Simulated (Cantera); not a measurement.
**Reactions in the system F-Mg-N-S**

Source: NASA polynomial tables (part measured, part estimated), evaluated in Cantera. Values are per mole of reaction as written; species without (g) are pure solids or liquids, kept so even where they would boil at 1 bar.

SF6(g) + N2(g) + Mg(g) ⇌ MgS + 2 NF3(g)

```json
[
 {"T (K)": "300", "ΔH° (kJ)": "464.3", "ΔS° (J/K)": "-59.8", "ΔG° (kJ)": "482.2", "log10 K": "-83.96"},
 {"T (K)": "648", "ΔH° (kJ)": "466.5", "ΔS° (J/K)": "-55.0", "ΔG° (kJ)": "502.2", "log10 K": "-40.48"},
 {"T (K)": "848", "ΔH° (kJ)": "468.2", "ΔS° (J/K)": "-52.7", "ΔG° (kJ)": "512.9", "log10 K": "-31.59"},
 {"T (K)": "1048", "ΔH° (kJ)": "470.1", "ΔS° (J/K)": "-50.7", "ΔG° (kJ)": "523.3", "log10 K": "-26.08"},
 {"T (K)": "1248", "ΔH° (kJ)": "472.2", "ΔS° (J/K)": "-48.9", "ΔG° (kJ)": "533.2", "log10 K": "-22.32"},
 {"T (K)": "1448", "ΔH° (kJ)": "474.5", "ΔS° (J/K)": "-47.2", "ΔG° (kJ)": "542.8", "log10 K": "-19.58"},
 {"T (K)": "1648", "ΔH° (kJ)": "477.0", "ΔS° (J/K)": "-45.6", "ΔG° (kJ)": "552.1", "log10 K": "-17.50"},
 {"T (K)": "1848", "ΔH° (kJ)": "479.8", "ΔS° (J/K)": "-44.0", "ΔG° (kJ)": "561.1", "log10 K": "-15.86"},
 {"T (K)": "2048", "ΔH° (kJ)": "482.9", "ΔS° (J/K)": "-42.4", "ΔG° (kJ)": "569.7", "log10 K": "-14.53"},
 {"T (K)": "2248", "ΔH° (kJ)": "486.2", "ΔS° (J/K)": "-40.8", "ΔG° (kJ)": "578.0", "log10 K": "-13.43"}
]
```
